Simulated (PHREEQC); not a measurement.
PHREEQC input (ion-association model, wateq4f.dat):

```
SOLUTION 1
  temp 20
  units mmol/kgw
  pH 7 charge
  Cs 1.9
END
```

Output (species under 1e-08 mol/kgw left out):

```
Initial solution 1.

-----------------------------Solution composition------------------------------

	Elements           Molality       Moles

	Cs                1.900e-03   1.900e-03

----------------------------Description of solution----------------------------

                                       pH  =  11.426      Charge balance
                                       pe  =   4.000
                        Activity of water  =   1.000
                 Ionic strength (mol/kgw)  =   1.900e-03
                       Mass of water (kg)  =   1.000e+00
                 Total alkalinity (eq/kg)  =   1.900e-03
                       Temperature (°C)  =  20.00
                  Electrical balance (eq)  =  -6.601e-16
 Percent error, 100*(Cat-|An|)/(Cat+|An|)  =  -0.00
                               Iterations  =   8
                                  Total H  = 1.110143e+02
                                  Total O  = 5.550812e+01

----------------------------Distribution of species----------------------------

                                               Log       Log       Log    mole V
   Species          Molality    Activity  Molality  Activity     Gamma  cm³/mol

   OH-             1.900e-03   1.810e-03    -2.721    -2.742    -0.021     (0)
   H2O             5.551e+01   9.999e-01     1.744    -0.000     0.000     18.05
Cs            1.900e-03
   Cs+             1.900e-03   1.811e-03    -2.721    -2.742    -0.021     (0)

------------------------------Saturation indices-------------------------------

  Phase               SI** log IAP   log K(293 K,   1 atm)

  H2(g)           -30.85    -33.98   -3.13  H2
  H2O(g)           -1.64     -0.00    1.64  H2O
  O2(g)           -23.21    -26.06   -2.85  O2

**For a gas, SI = log10(fugacity). Fugacity = pressure * phi / 1 atm.
  For ideal gases, phi = 1.
```

This is a speciation only: nothing precipitates in the calculation. Species that the database lacks are ignored. Rows of some solids may be left out of the saturation table. The pe isn't typed and stays at its default of 4, so the indices of metals, sulfur and redox gases mean little.
